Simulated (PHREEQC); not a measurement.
Consider water at 10 °C with 0.14 mol/kgw (NH4)2SiF6. Closed to the air; pH follows from the charge balance.

Model: ion-association model, wateq4f.dat, run in PHREEQC.

**Question.** Give the saturation index SI = log(IAP/K) of SiO2(a) (SiO2), Quartz (SiO2), Chalcedony (SiO2), before anything precipitates. Which could form?

**Answer.** SiO2(a) -0.31; Quartz +1.06; Chalcedony +0.58. Supersaturated: Quartz, Chalcedony. (pH 3.07.)

At this temperature some constants are extrapolated from 25 °C, and those without enthalpy data are left unchanged. SiF6-2 is the database's only silicon fluoride.
